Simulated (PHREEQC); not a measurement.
Make-up at 87 °C: 0.0028 mol/kgw BaCl2, 0.013 mol/kgw NaHCO3 and 1.7e-05 mol/kgw H4SiO4. Closed to the air; pH follows from the charge balance.

Computed with PHREEQC (ion-association model, phreeqc.dat).

Task: Give the saturation index SI = log(IAP/K) of Halite (NaCl), SiO2(a) (SiO2), Quartz (SiO2), Chalcedony (SiO2), before anything precipitates. Which could form?

Result: Halite -5.89; SiO2(a) -2.50; Quartz -1.56; Chalcedony -1.83. All of them are undersaturated. (pH 7.81.)

Constants without temperature data keep their 25 °C values here.
